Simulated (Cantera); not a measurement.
Source: NASA polynomial tables (part measured, part estimated), evaluated in Cantera. Values are per mole of reaction as written; species without (g) are pure solids or liquids, kept so even where they would boil at 1 bar. NbO: taken at fixed stoichiometry.

N2(g) + 4 NbO → 2 NO2(g) + 4 Nb, with ΔH° = 1747.0 kJ and ΔS° = 250.3 J/K at 300 K.

How far is the shortcut ΔG° ≈ ΔH°(300 K) − T·ΔS°(300 K) from the full temperature-dependent value at 648, 798, 948, 1098, 1248, 1398, 1548, 1698, 1848, 1998 K?


| T (K) | shortcut (kJ) | full (kJ) | difference (kJ) | difference in log10 K |
|---|---|---|---|---|
| 648 | 1584.8 | 1588.1 | -3.3 | 0.27 |
| 798 | 1547.3 | 1553.4 | -6.1 | 0.40 |
| 948 | 1509.7 | 1519.2 | -9.5 | 0.53 |
| 1098 | 1472.2 | 1485.6 | -13.4 | 0.64 |
| 1248 | 1434.6 | 1452.4 | -17.8 | 0.74 |
| 1398 | 1397.1 | 1419.6 | -22.5 | 0.84 |
| 1548 | 1359.5 | 1387.2 | -27.7 | 0.93 |
| 1698 | 1322.0 | 1355.3 | -33.3 | 1.02 |
| 1848 | 1284.5 | 1323.7 | -39.2 | 1.11 |
| 1998 | 1246.9 | 1292.4 | -45.5 | 1.19 |
The shortcut ignores the heat-capacity change of the reaction.
